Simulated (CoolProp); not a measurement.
The fluid at 435.19 K and 9.01 MPa expands adiabatically to 1.43 MPa with isentropic efficiency 0.85. The same conditions are run with several fluids, on thermodynamics alone (safety and materials aside).

Values from CoolProp's reference Helmholtz-energy equation of state of each fluid (CHF3 (R23): Penoncello 2003; n-butane: Bücker 2006; 1-butene: Lemmon 2005; propylene: Lemmon 2013; R227EA: Lemmon 2016).

Rank CHF3 (R23), n-butane, 1-butene, propylene, R227EA by work (kJ/kg), highest first.

propylene (79.5), CHF3 (R23) (60.8), 1-butene (29.2), n-butane (26.9), R227EA (17.7)

```
fluid       final temperature (K)                       final phase  final density (kg/m³)
----------  ---------------------  --------------------------------  ---------------------
CHF3 (R23)                  331.6                               gas                   39.4
n-butane                    369.8  two-phase, vapour fraction 0.641                   54.7
1-butene                    361.8  two-phase, vapour fraction 0.661                   52.2
propylene                   330.0                               gas                   26.4
R227EA                      365.5                               gas                    102
```
